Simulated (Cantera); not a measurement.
Predominance diagram of Mg at 1250 K against the partial pressures of O₂ and Cl₂ (log10, bar). Cantera with NASA thermochemical tables; ideal gases at 1 bar, condensed phases pure. Candidates: Mg(l), MgCl₂(l), MgO(s). Only these pure phases compete in this equilibrium. Not in the tables: oxide halides.

**Question.** Which phase is stable at these pairs, and which metal-bearing vapour leads over it? (-10, -18.4); (-6, -21); (-2, 0); (-3, -21); (-10, -2.6); (-9.5, -18.4); (-3.5, -13.1)

**Answer.** 
```
log p(O₂)  log p(Cl₂)     phase  chief vapour  log p (bar)
---------  ----------  --------  ------------  -----------
-10             -18.4    MgO(s)            Mg        -14.8
-6                -21    MgO(s)            Mg        -16.8
-2                  0  MgCl₂(l)         MgCl₂         -1.7
-3                -21    MgO(s)           MgO        -18.0
-10              -2.6  MgCl₂(l)         MgCl₂         -1.7
-9.5            -18.4    MgO(s)            Mg        -15.1
-3.5            -13.1    MgO(s)         MgCl₂        -13.5
```
